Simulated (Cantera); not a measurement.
Input (Python, Cantera) and output of one run.

```python
import numpy as np
import cantera as ct

gas_names = """
    C CN CO CO2 C2 CCN CNC C2N2 C2O C3 C3O2 C4 C4N2 C5 N NCO NO NO2 NO3 N2 N2O O O2 O3 Si SiC SiC2 SiN
    SiO SiO2 Si2 Si2C Si2N Si3
""".split()
cond_names = """
    C(gr) Si(cr) Si(L) SiC(b) SiO2(Lqz) SiO2(hqz) SiO2(L) Si2N2O(s) Si3N4(a)
""".split()


# ... load() reads the species with a 1 bar reference pressure and builds the phases ...
atoms = {
    'SiC': {'Si': 1, 'C': 1},
    'CO2': {'C': 1, 'O': 2},
    'N2': {'N': 2},
}
top_T = {'C(gr)': 4500, 'SiC(b)': 3050, 'Si2N2O(s)': 2100, 'Si3N4(a)': 2400}  # K; cautious upper limits of use, not melting points


# ... equilibrate(T, P, feed) seeds the gas with the atoms and calls Mixture.equilibrate('TP', solver="vcs", rtol=1e-11, max_steps=5000) ...
results = []
T = 1873  # K
P = 3800  # Pa
for m in [0.048, 0.14, 0.24, 0.34, 0.43, 0.53, 0.62, 0.72, 0.81]:
    feed = {'SiC': 1, 'CO2': m, 'N2': 24}  # mol
    mix = equilibrate(T, P, feed)
    results.append((T, P, feed, dict(zip(mix.species_names, mix.species_moles))))

top = {s: max(r[3][s] / sum(r[3][g] for g in gas_names) for r in results) for s in gas_names}
cols = sorted((s for s in top if top[s] > 1e-05), key=lambda s: -top[s])[:7]
seen = [c for c in cond_names if any(r[3].get(c, 0) > 1e-12 for r in results)]
print("log10 of partial pressures in bar; condensed amounts in mol")
print(f"{'n(CO2)':>10s}" + "".join(f"{s[:9]:>10s}" for s in cols + seen))
for T, P, feed, n in results:
    ng = sum(n[g] for g in gas_names)
    print(f"{feed['CO2']:10.4g}" + "".join(f"{np.log10(max(n[s] / ng * P / 1e5, 1e-99)):10.3f}" for s in cols)
          + "".join(f"{n.get(c, 0):10.4g}" for c in seen))
```

Output:

```
log10 of partial pressures in bar; condensed amounts in mol
    n(CO2)        N2        CO       SiO        Si    SiC(b)
     0.048    -1.422    -3.941    -4.435    -5.697    0.9753
      0.14    -1.425    -3.482    -3.965    -5.691    0.9292
      0.24    -1.429    -3.252    -3.733    -5.690    0.8792
      0.34    -1.432    -3.104    -3.584    -5.690    0.8292
      0.43    -1.436    -3.006    -3.485    -5.689    0.7842
      0.53    -1.439    -2.918    -3.397    -5.689    0.7342
      0.62    -1.442    -2.853    -3.332    -5.689    0.6892
      0.72    -1.446    -2.792    -3.270    -5.689    0.6392
      0.81    -1.449    -2.744    -3.222    -5.689    0.5942
```

Cantera equilibrium calculation (NASA polynomials, part measured and part estimated; ideal gas, pure solids and liquids).
